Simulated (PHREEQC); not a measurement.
PHREEQC input (ion-association model, wateq4f.dat):

```
SOLUTION 1
  temp 35
  units mg/kgw
  pH 3.63
  pe 11.3
  Na 104
  K 26.4
  Ca 81.7
  Mg 105
  Cl 201
  S(6) 614 as SO4
  O(0) 8
  Li 0.0475
  Mn(2) 0.193
  F 1.07
  Ni 0.711
  Cu(2) 1.57
END
```

Output:

```
Initial solution 1.

-----------------------------Solution composition------------------------------

	Elements           Molality       Moles

	Ca                2.038e-03   2.038e-03
	Cl                5.669e-03   5.669e-03
	Cu(2)             2.471e-05   2.471e-05
	F                 5.632e-05   5.632e-05
	K                 6.752e-04   6.752e-04
	Li                6.845e-06   6.845e-06
	Mg                4.319e-03   4.319e-03
	Mn(2)             3.513e-06   3.513e-06
	Na                4.524e-03   4.524e-03
	Ni                1.211e-05   1.211e-05
	O(0)              5.000e-04   5.000e-04
	S(6)              6.392e-03   6.392e-03

----------------------------Description of solution----------------------------

                                       pH  =   3.630
                                       pe  =  11.300
                        Activity of water  =   1.000
                 Ionic strength (mol/kgw)  =   2.385e-02
                       Mass of water (kg)  =   1.000e+00
                 Total alkalinity (eq/kg)  =  -3.627e-04
                       Temperature (°C)  =  35.00
                  Electrical balance (eq)  =  -1.452e-04
 Percent error, 100*(Cat-|An|)/(Cat+|An|)  =  -0.49
                               Iterations  =   4
                                  Total H  = 1.110128e+02
                                  Total O  = 5.553228e+01

---------------------------------Redox couples---------------------------------

	Redox couple             pe  Eh (volts)

	O(-2)/O(0)          16.1886      0.9898

----------------------------Distribution of species----------------------------

                                               Log       Log       Log    mole V
   Species          Molality    Activity  Molality  Activity     Gamma  cm³/mol

   H+              2.660e-04   2.344e-04    -3.575    -3.630    -0.055      0.00
   OH-             1.024e-10   8.756e-11    -9.990   -10.058    -0.068     (0)
   H2O             5.551e+01   9.996e-01     1.744    -0.000     0.000     18.12
Ca            2.038e-03
   Ca+2            1.565e-03   8.768e-04    -2.805    -3.057    -0.252     (0)
   CaSO4           4.722e-04   4.748e-04    -3.326    -3.323     0.002     (0)
   CaHSO4+         8.694e-07   7.473e-07    -6.061    -6.127    -0.066     (0)
   CaF+            3.535e-07   3.060e-07    -6.452    -6.514    -0.063     (0)
   CaOH+           7.147e-13   6.205e-13   -12.146   -12.207    -0.061     (0)
Cl            5.669e-03
   Cl-             5.669e-03   4.851e-03    -2.246    -2.314    -0.068     (0)
   CuCl+           2.599e-07   2.229e-07    -6.585    -6.652    -0.067     (0)
   NiCl+           7.244e-08   6.227e-08    -7.140    -7.206    -0.066     (0)
   MnCl+           3.480e-08   3.004e-08    -7.458    -7.522    -0.064     (0)
   NiCl2           1.091e-09   1.097e-09    -8.962    -8.960     0.002     (0)
   CuCl2           6.413e-10   6.448e-10    -9.193    -9.191     0.002     (0)
   MnCl2           6.327e-11   6.362e-11   -10.199   -10.196     0.002     (0)
   MnCl3-          9.847e-14   8.499e-14   -13.007   -13.071    -0.064     (0)
   CuCl3-          1.536e-14   1.317e-14   -13.814   -13.880    -0.067     (0)
   CuCl4-2         7.218e-19   4.007e-19   -18.142   -18.397    -0.256     (0)
Cu(2)         2.471e-05
   Cu+2            1.871e-05   1.063e-05    -4.728    -4.973    -0.246     (0)
   CuSO4           5.723e-06   5.754e-06    -5.242    -5.240     0.002     (0)
   CuCl+           2.599e-07   2.229e-07    -6.585    -6.652    -0.067     (0)
   CuF+            7.865e-09   6.761e-09    -8.104    -8.170    -0.066     (0)
   CuCl2           6.413e-10   6.448e-10    -9.193    -9.191     0.002     (0)
   CuOH+           5.285e-10   4.533e-10    -9.277    -9.344    -0.067     (0)
   Cu(OH)2         4.017e-12   4.039e-12   -11.396   -11.394     0.002     (0)
   Cu2(OH)2+2      4.306e-13   2.350e-13   -12.366   -12.629    -0.263     (0)
   CuCl3-          1.536e-14   1.317e-14   -13.814   -13.880    -0.067     (0)
   CuCl4-2         7.218e-19   4.007e-19   -18.142   -18.397    -0.256     (0)
   Cu(OH)3-        1.207e-21   1.038e-21   -20.918   -20.984    -0.066     (0)
   Cu(OH)4-2       1.618e-30   8.829e-31   -29.791   -30.054    -0.263     (0)
F             5.632e-05
   F-              3.740e-05   3.198e-05    -4.427    -4.495    -0.068     (0)
   HF              1.344e-05   1.351e-05    -4.872    -4.869     0.002     (0)
   MgF+            5.043e-06   4.340e-06    -5.297    -5.363    -0.065     (0)
   CaF+            3.535e-07   3.060e-07    -6.452    -6.514    -0.063     (0)
   NaF             7.038e-08   7.077e-08    -7.153    -7.150     0.002     (0)
   CuF+            7.865e-09   6.761e-09    -8.104    -8.170    -0.066     (0)
   NiF+            3.793e-09   3.260e-09    -8.421    -8.487    -0.066     (0)
   HF2-            2.070e-09   1.770e-09    -8.684    -8.752    -0.068     (0)
   MnF+            3.896e-10   3.363e-10    -9.409    -9.473    -0.064     (0)
   H2F2            3.276e-10   3.294e-10    -9.485    -9.482     0.002     (0)
H(0)          1.765e-33
   H2              8.826e-34   8.875e-34   -33.054   -33.052     0.002     (0)
K             6.752e-04
   K+              6.617e-04   5.662e-04    -3.179    -3.247    -0.068     (0)
   KSO4-           1.350e-05   1.168e-05    -4.870    -4.933    -0.063     (0)
Li            6.845e-06
   Li+             6.772e-06   5.879e-06    -5.169    -5.231    -0.061     (0)
   LiSO4-          7.372e-08   6.363e-08    -7.132    -7.196    -0.064     (0)
Mg            4.319e-03
   Mg+2            3.035e-03   1.724e-03    -2.518    -2.764    -0.246     (0)
   MgSO4           1.279e-03   1.286e-03    -2.893    -2.891     0.002     (0)
   MgF+            5.043e-06   4.340e-06    -5.297    -5.363    -0.065     (0)
   MgOH+           7.345e-11   6.394e-11   -10.134   -10.194    -0.060     (0)
Mn(2)         3.513e-06
   Mn+2            2.676e-06   1.520e-06    -5.573    -5.818    -0.246     (0)
   MnSO4           8.018e-07   8.062e-07    -6.096    -6.094     0.002     (0)
   MnCl+           3.480e-08   3.004e-08    -7.458    -7.522    -0.064     (0)
   MnF+            3.896e-10   3.363e-10    -9.409    -9.473    -0.064     (0)
   MnCl2           6.327e-11   6.362e-11   -10.199   -10.196     0.002     (0)
   MnOH+           4.248e-13   3.667e-13   -12.372   -12.436    -0.064     (0)
   MnCl3-          9.847e-14   8.499e-14   -13.007   -13.071    -0.064     (0)
   Mn(OH)3-        2.164e-30   1.868e-30   -29.665   -29.729    -0.064     (0)
Na            4.524e-03
   Na+             4.465e-03   3.846e-03    -2.350    -2.415    -0.065     (0)
   NaSO4-          5.873e-05   5.082e-05    -4.231    -4.294    -0.063     (0)
   NaF             7.038e-08   7.077e-08    -7.153    -7.150     0.002     (0)
Ni            1.211e-05
   Ni+2            9.362e-06   5.110e-06    -5.029    -5.292    -0.263     (0)
   NiSO4           2.670e-06   2.685e-06    -5.573    -5.571     0.002     (0)
   NiCl+           7.244e-08   6.227e-08    -7.140    -7.206    -0.066     (0)
   NiF+            3.793e-09   3.260e-09    -8.421    -8.487    -0.066     (0)
   NiCl2           1.091e-09   1.097e-09    -8.962    -8.960     0.002     (0)
   Ni(SO4)2-2      6.027e-10   3.290e-10    -9.220    -9.483    -0.263     (0)
   NiOH+           6.909e-12   5.939e-12   -11.161   -11.226    -0.066     (0)
   Ni(OH)2         9.241e-18   9.291e-18   -17.034   -17.032     0.002     (0)
   Ni(OH)3-        4.610e-25   3.962e-25   -24.336   -24.402    -0.066     (0)
O(0)          5.000e-04
   O2              2.500e-04   2.514e-04    -3.602    -3.600     0.002     (0)
S(6)          6.392e-03
   SO4-2           4.476e-03   2.480e-03    -2.349    -2.606    -0.257     (0)
   MgSO4           1.279e-03   1.286e-03    -2.893    -2.891     0.002     (0)
   CaSO4           4.722e-04   4.748e-04    -3.326    -3.323     0.002     (0)
   HSO4-           8.238e-05   7.089e-05    -4.084    -4.149    -0.065     (0)
   NaSO4-          5.873e-05   5.082e-05    -4.231    -4.294    -0.063     (0)
   KSO4-           1.350e-05   1.168e-05    -4.870    -4.933    -0.063     (0)
   CuSO4           5.723e-06   5.754e-06    -5.242    -5.240     0.002     (0)
   NiSO4           2.670e-06   2.685e-06    -5.573    -5.571     0.002     (0)
   CaHSO4+         8.694e-07   7.473e-07    -6.061    -6.127    -0.066     (0)
   MnSO4           8.018e-07   8.062e-07    -6.096    -6.094     0.002     (0)
   LiSO4-          7.372e-08   6.363e-08    -7.132    -7.196    -0.064     (0)
   Ni(SO4)2-2      6.027e-10   3.290e-10    -9.220    -9.483    -0.263     (0)

------------------------------Saturation indices-------------------------------

  Phase               SI** log IAP   log K(308 K,   1 atm)

  Antlerite       -11.30     -3.01    8.29  Cu3(OH)4SO4
  Atacamite        -8.27     -1.37    6.90  Cu2(OH)3Cl
  Birnessite      -12.30     31.30   43.60  MnO2
  Brochantite     -16.06     -0.72   15.34  Cu4(OH)6SO4
  Brucite         -11.70      4.50   16.20  Mg(OH)2
  Bunsenite        -9.91      1.97   11.88  NiO
  Chalcanthite     -4.97     -7.58   -2.61  CuSO4:5H2O
  Cu(OH)2          -5.99      2.29    8.28  Cu(OH)2
  CuF2            -13.03    -13.96   -0.94  CuF2
  CuF2:2H2O        -9.33    -13.96   -4.64  CuF2:2H2O
  CuOCuSO4        -15.98     -5.29   10.68  CuO:CuSO4
  CuSO4           -10.16     -7.58    2.58  CuSO4
  Epsomite         -3.30     -5.37   -2.07  MgSO4:7H2O
  Fluorite         -1.55    -12.05  -10.49  CaF2
  Gypsum           -1.07     -5.66   -4.59  CaSO4:2H2O
  H2(g)           -29.86    -33.05   -3.19  H2
  H2O(g)           -1.26     -0.00    1.26  H2O
  Halite           -6.33     -4.73    1.60  NaCl
  Hausmannite     -24.45     34.19   58.64  Mn3O4
  Langite         -16.57     -0.72   15.85  Cu4(OH)6SO4:H2O
  Manganite        -8.97     16.37   25.34  MnOOH
  Melanothallite  -13.04     -9.60    3.44  CuCl2
  Mirabilite       -6.77     -7.44   -0.66  Na2SO4:10H2O
  MnCl2:4H2O      -13.57    -10.45    3.12  MnCl2:4H2O
  MnSO4           -10.72     -8.42    2.30  MnSO4
  Morenosite       -5.61     -7.90   -2.29  NiSO4:7H2O
  Ni(OH)2          -9.56      1.97   11.52  Ni(OH)2
  Ni4(OH)6SO4     -33.99     -1.99   32.00  Ni4(OH)6SO4
  Nsutite         -11.26     31.30   42.56  MnO2
  O2(g)            -0.64     -3.60   -2.96  O2
  Portlandite     -17.86      4.20   22.06  Ca(OH)2
  Pyrochroite     -13.76      1.44   15.20  Mn(OH)2
  Pyrolusite       -8.53     31.30   39.83  MnO2
  Retgersite       -5.88     -7.90   -2.01  NiSO4:6H2O
  Tenorite         -4.97      2.29    7.26  CuO
  Thenardite       -7.24     -7.44   -0.19  Na2SO4

**For a gas, SI = log10(fugacity). Fugacity = pressure * phi / 1 atm.
  For ideal gases, phi = 1.
```

No solid was allowed to form. Rows of some solids may be left out of the saturation table. Solids whose constants lack an enthalpy keep their 25 °C log K in the table.
